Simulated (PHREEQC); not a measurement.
PHREEQC input (ion-association model, wateq4f.dat):

```
SOLUTION 1
  temp 90
  units mol/kgw
  pH 7 charge
  S(6) 0.019
  F 0.0056
  Ag 0.0056
  Br 0.1
  Na 0.1
END
```

Output (species under 1e-12 mol/kgw left out):

```
Initial solution 1.

-----------------------------Solution composition------------------------------

	Elements           Molality       Moles

	Ag                5.600e-03   5.600e-03
	Br                1.000e-01   1.000e-01
	F                 5.600e-03   5.600e-03
	Na                1.000e-01   1.000e-01
	S(6)              1.900e-02   1.900e-02

----------------------------Description of solution----------------------------

                                       pH  =   1.828      Charge balance
                                       pe  =   4.000
                        Activity of water  =   0.996
                 Ionic strength (mol/kgw)  =   1.266e-01
                       Mass of water (kg)  =   1.000e+00
                 Total alkalinity (eq/kg)  =  -3.800e-02
                       Temperature (°C)  =  90.00
                  Electrical balance (eq)  =  -1.730e-11
 Percent error, 100*(Cat-|An|)/(Cat+|An|)  =  -0.00
                               Iterations  =  12
                                  Total H  = 1.110504e+02
                                  Total O  = 5.558222e+01

----------------------------Distribution of species----------------------------

                                               Log       Log       Log    mole V
   Species          Molality    Activity  Molality  Activity     Gamma  cm³/mol

   H+              1.867e-02   1.484e-02    -1.729    -1.828    -0.100      0.00
   OH-             3.488e-11   2.491e-11   -10.457   -10.604    -0.146     (0)
   H2O             5.551e+01   9.961e-01     1.744    -0.002     0.000     18.66
Ag            5.600e-03
   AgBr3-2         4.504e-03   1.344e-03    -2.346    -2.872    -0.525     (0)
   AgBr2-          1.084e-03   8.013e-04    -2.965    -3.096    -0.131     (0)
   AgBr            1.139e-05   1.173e-05    -4.943    -4.931     0.013     (0)
   Ag+             1.466e-08   1.083e-08    -7.834    -7.965    -0.131     (0)
   AgSO4-          5.751e-10   4.250e-10    -9.240    -9.372    -0.131     (0)
Br            1.000e-01
   Br-             8.431e-02   6.231e-02    -1.074    -1.205    -0.131     (0)
   AgBr3-2         4.504e-03   1.344e-03    -2.346    -2.872    -0.525     (0)
   AgBr2-          1.084e-03   8.013e-04    -2.965    -3.096    -0.131     (0)
   AgBr            1.139e-05   1.173e-05    -4.943    -4.931     0.013     (0)
F             5.600e-03
   HF              5.484e-03   5.646e-03    -2.261    -2.248     0.013     (0)
   F-              9.684e-05   6.915e-05    -4.014    -4.160    -0.146     (0)
   H2F2            5.999e-06   6.176e-06    -5.222    -5.209     0.013     (0)
   NaF             2.835e-06   2.918e-06    -5.548    -5.535     0.013     (0)
   HF2-            2.261e-06   1.615e-06    -5.646    -5.792    -0.146     (0)
Na            1.000e-01
   Na+             9.911e-02   7.334e-02    -1.004    -1.135    -0.131     (0)
   NaSO4-          8.839e-04   6.615e-04    -3.054    -3.179    -0.126     (0)
   NaF             2.835e-06   2.918e-06    -5.548    -5.535     0.013     (0)
S(6)          1.900e-02
   HSO4-           1.383e-02   1.014e-02    -1.859    -1.994    -0.135     (0)
   SO4-2           4.286e-03   1.283e-03    -2.368    -2.892    -0.524     (0)
   NaSO4-          8.839e-04   6.615e-04    -3.054    -3.179    -0.126     (0)
   AgSO4-          5.751e-10   4.250e-10    -9.240    -9.372    -0.131     (0)

------------------------------Saturation indices-------------------------------

  Phase               SI** log IAP   log K(363 K,   1 atm)

  Ag2O            -23.49    -12.28   11.21  Ag2O
  AgF:4H2O        -13.24    -12.13    1.11  AgF:4H2O
  AgMetal          -1.77    -11.97  -10.20  Ag
  Bromyrite         0.45     -9.17   -9.62  AgBr
  H2(g)           -11.66    -15.04   -3.38  H2
  H2O(g)           -0.13     -0.00    0.13  H2O
  Mirabilite       -6.56     -5.18    1.38  Na2SO4:10H2O
  O2(g)           -41.97    -45.09   -3.11  O2
  Thenardite       -4.91     -5.16   -0.25  Na2SO4

**For a gas, SI = log10(fugacity). Fugacity = pressure * phi / 1 atm.
  For ideal gases, phi = 1.
```

No solid was allowed to form. Examples of supersaturated solids here: Bromyrite. Others may be too. At this temperature some constants are extrapolated from 25 °C, and those without enthalpy data are left unchanged. Rows of some solids may be left out of the saturation table. The pe isn't typed and stays at its default of 4, so the indices of metals, sulfur and redox gases mean little. Solids whose constants lack an enthalpy keep their 25 °C log K in the table.
